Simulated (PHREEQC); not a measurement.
Consider water at 60 °C and 100 atm with 0.27 mol/kgw FeCl3, 0.0019 mol/kgw ZnCl2, 0.00052 mol/kgw HCl and 5.8e-05 mol/kgw Na2SO4. Closed to the air; pH follows from the charge balance.

Equilibrium calculation in PHREEQC: ion-association model, phreeqc.dat.

Q: Give the saturation index SI = log(IAP/K) of Hematite (Fe2O3), Goethite (FeOOH), before anything precipitates. Which could form?

A: Hematite +10.85; Goethite +4.35. Supersaturated: Hematite, Goethite. (pH 1.73.)

Caution: at this ionic strength the ion-association model is outside its range; a Pitzer model would be the better tool where its parameters exist. Under pressure, the constants of complexes without a molar volume in the database are unreliable. At this temperature some constants are extrapolated from 25 °C, and those without enthalpy data are left unchanged.
